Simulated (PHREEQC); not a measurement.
Spent oxide etchant

Solution (20 °C): 0.0027 mol/kgw HF, 0.00021 mol/kgw (NH4)2SiF6, 0.013 mol/kgw H3PO4 and 0.0014 mol/kgw HCl. It is in equilibrium with CO2 at log p = -3.5 (atm). Otherwise closed; pH follows from the charge balance.

Computed with PHREEQC (ion-association model, phreeqc.dat).

No solid was allowed to form.

Estimate the pH, ionic strength, specific conductance.

pH 2.12; ionic strength 0.00884 mol/kgw; specific conductance 2700 µS/cm.

In which forms is P present?

H2PO4- 51 %, H3PO4 49 % of the P.

Species that the database lacks are ignored. SiF6-2 is the database's only silicon fluoride.
